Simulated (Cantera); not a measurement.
Input: 1 mol CHF₃, 0.32 mol H₂, at 1.00 bar.

Cantera equilibrium calculation (NASA polynomials, part measured and part estimated; ideal gas, pure solids and liquids). Candidate condensed phases: C, C₆H₆, C₇H₈, C₈H₁₈; 95 gas species. Gases not in the tables: C₂F₆ and larger saturated fluorocarbons. Rates play no part. All values below are at 1173 K.

Base state: HF 0.828, CF₄ 0.172, H₂F₂ 1.62e-5 (mole fractions); condensed: C(graphite).

Q: What changes in the equilibrium state with this change: H₂ from 0.32 to 1 mol?

A: 
| species | before | after |
|---|---|---|
| HF | 0.828 | 1.000 |
| H₂F₂ | 1.62e-5 | 2.37e-5 |
| CF₄ | 0.172 | 2.72e-6 |
| C(graphite), mol | 0.660 | 1.000 |

Q: What changes in the equilibrium state with this change: CHF₃ replaced by CF₄?

A: 
```csv
species,before,after
CF₄,0.172,0.568
HF,0.828,0.432
H₂F₂,1.62e-5,4.43e-6
"C(graphite), mol",0.660,0.160
```
